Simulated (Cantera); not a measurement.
Charge: 1 mol SiC, a varied amount of N2O, 39 mol H2, held at 0.190 bar.

These are equilibrium values from Cantera (NASA tables, ideal gas, pure condensed phases), not measurements of a reactor. Candidate condensed phases: C, C6H6, C7H8, C8H18, H2O, Si, SiC, SiO2, Si2N2O, Si3N4; 151 gas species. Mutual solubility and eutectic melting of coexisting phases are not modelled. The tables hold silica as quartz up to 1696 K and as liquid above; real silica turns to tridymite and cristobalite and melts near 1996 K. The numbers say what is thermodynamically allowed, not how fast it happens.

**Question.** What condenses at these points (T in °C, n(N2O) in mol): (1675, 4.1); (1800, 1.9); (1575, 1.9); (1650, 4.8); (1575, 4.1); (1775, 2.6); (1575, 4.8)?

**Answer.** 
```json
[
 {"T (°C)": "1675", "n(N2O) in mol": "4.1", "condensed phases": "SiO2", "Si condensed (%)": "78.9"},
 {"T (°C)": "1800", "n(N2O) in mol": "1.9", "condensed phases": "SiC", "Si condensed (%)": "2.7"},
 {"T (°C)": "1575", "n(N2O) in mol": "1.9", "condensed phases": "SiC + Si2N2O", "Si condensed (%)": "6.2"},
 {"T (°C)": "1650", "n(N2O) in mol": "4.8", "condensed phases": "SiO2", "Si condensed (%)": "90.4"},
 {"T (°C)": "1575", "n(N2O) in mol": "4.1", "condensed phases": "SiO2", "Si condensed (%)": "95.8"},
 {"T (°C)": "1775", "n(N2O) in mol": "2.6", "condensed phases": "gas only", "Si condensed (%)": "0.0"},
 {"T (°C)": "1575", "n(N2O) in mol": "4.8", "condensed phases": "SiO2", "Si condensed (%)": "97.4"}
]
```
